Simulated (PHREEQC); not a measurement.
0.053 mol of Pyrite (FeS2) reacts with 1 kg of water at 25 °C by the database's rate law, with log area 1.6 (m² per mol), exponents 0.67, 0.5 (O2) and -0.11 (H+). O2 is buffered at 0.21 atm. No CO2 enters from the air. No other solid was allowed to form.

Base run: PHREEQC, ion-association model, phreeqc.dat. Each further column changes one thing. The table gives pH.

```json
[
 {"time (s)": "10000", "base": "4.64", "surface area ten times larger": "3.79"},
 {"time (s)": "25100", "base": "4.29", "surface area ten times larger": "3.48"},
 {"time (s)": "39800", "base": "4.12", "surface area ten times larger": "3.34"},
 {"time (s)": "63100", "base": "3.95", "surface area ten times larger": "3.21"},
 {"time (s)": "158000", "base": "3.63", "surface area ten times larger": "2.97"},
 {"time (s)": "398000", "base": "3.34", "surface area ten times larger": "2.73"},
 {"time (s)": "631000", "base": "3.21", "surface area ten times larger": "2.60"},
 {"time (s)": "1000000", "base": "3.09", "surface area ten times larger": "2.47"},
 {"time (s)": "2510000", "base": "2.85", "surface area ten times larger": "2.20"},
 {"time (s)": "6310000", "base": "2.60", "surface area ten times larger": "1.96"},
 {"time (s)": "1.00e7", "base": "2.47", "surface area ten times larger": "1.86"}
]
```

In at least one series the solution becomes supersaturated in solids that the run did not let form, among them Goethite.
